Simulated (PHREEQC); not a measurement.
PHREEQC input (ion-association model, phreeqc.dat):

```
SOLUTION 1
  temp 25
  units mol/kgw
  pH 7 charge
  S(6) 0.38
  Mg 0.38
  Cl 0.0018
  K 0.0007
  Na 0.0011
END
```

Output:

```
Initial solution 1.

-----------------------------Solution composition------------------------------

	Elements           Molality       Moles

	Cl                1.800e-03   1.800e-03
	K                 7.000e-04   7.000e-04
	Mg                3.800e-01   3.800e-01
	Na                1.100e-03   1.100e-03
	S(6)              3.800e-01   3.800e-01

----------------------------Description of solution----------------------------

                                       pH  =   6.671      Charge balance
                                       pe  =   4.000
    Specific Conductance (µS/cm,  25°C)  = 18668
                        Density (g/cm³)  =   1.04177
                               Volume (L)  =   1.00392
                        Activity of water  =   0.991
                 Ionic strength (mol/kgw)  =   5.741e-01
                       Mass of water (kg)  =   1.000e+00
                 Total alkalinity (eq/kg)  =  -2.419e-16
                       Temperature (°C)  =  25.00
                  Electrical balance (eq)  =  -7.783e-14
 Percent error, 100*(Cat-|An|)/(Cat+|An|)  =  -0.00
                               Iterations  =   8
                                  Total H  = 1.110124e+02
                                  Total O  = 5.702622e+01

----------------------------Distribution of species----------------------------

                                               Log       Log       Log    mole V
   Species          Molality    Activity  Molality  Activity     Gamma  cm³/mol

   H+              2.805e-07   2.132e-07    -6.552    -6.671    -0.119      0.00
   OH-             7.572e-08   4.706e-08    -7.121    -7.327    -0.207     -2.80
   H2O             5.551e+01   9.910e-01     1.744    -0.004     0.000     18.07
Cl            1.800e-03
   Cl-             1.800e-03   1.153e-03    -2.745    -2.938    -0.193     18.73
H(0)          5.636e-25
   H2              2.818e-25   3.216e-25   -24.550   -24.493     0.057     28.61
K             7.000e-04
   K+              5.928e-04   3.758e-04    -3.227    -3.425    -0.198      9.60
   KSO4-           1.072e-04   7.333e-05    -3.970    -4.135    -0.165     34.79
Mg            3.800e-01
   MgSO4           2.368e-01   2.703e-01    -0.626    -0.568     0.057      5.84
   Mg+2            1.432e-01   4.152e-02    -0.844    -1.382    -0.538    -20.49
   MgOH+           9.846e-07   7.009e-07    -6.007    -6.154    -0.148     (0)
Na            1.100e-03
   Na+             9.600e-04   6.881e-04    -3.018    -3.162    -0.145     -0.57
   NaSO4-          1.400e-04   9.575e-05    -3.854    -4.019    -0.165     20.58
   NaOH            2.837e-21   3.238e-21   -20.547   -20.490     0.057     (0)
O(0)          0.000e+00
   O2              0.000e+00   0.000e+00   -43.460   -43.403     0.057     30.40
S(6)          3.800e-01
   MgSO4           2.368e-01   2.703e-01    -0.626    -0.568     0.057      5.84
   SO4-2           1.430e-01   2.777e-02    -0.845    -1.556    -0.712     17.25
   NaSO4-          1.400e-04   9.575e-05    -3.854    -4.019    -0.165     20.58
   KSO4-           1.072e-04   7.333e-05    -3.970    -4.135    -0.165     34.79
   HSO4-           7.798e-07   5.754e-07    -6.108    -6.240    -0.132     40.91

------------------------------Saturation indices-------------------------------

  Phase               SI** log IAP   log K(298 K,   1 atm)

  H2(g)           -21.39    -24.49   -3.10  H2
  H2O(g)           -1.51     -0.00    1.50  H2O
  Halite           -7.67     -6.10    1.57  NaCl
  O2(g)           -40.51    -43.40   -2.89  O2
  Sylvite          -7.26     -6.36    0.90  KCl

**For a gas, SI = log10(fugacity). Fugacity = pressure * phi / 1 atm.
  For ideal gases, phi = 1.
```

No solid was allowed to form. Rows of some solids may be left out of the saturation table. The pe isn't typed and stays at its default of 4, so the indices of metals, sulfur and redox gases mean little.
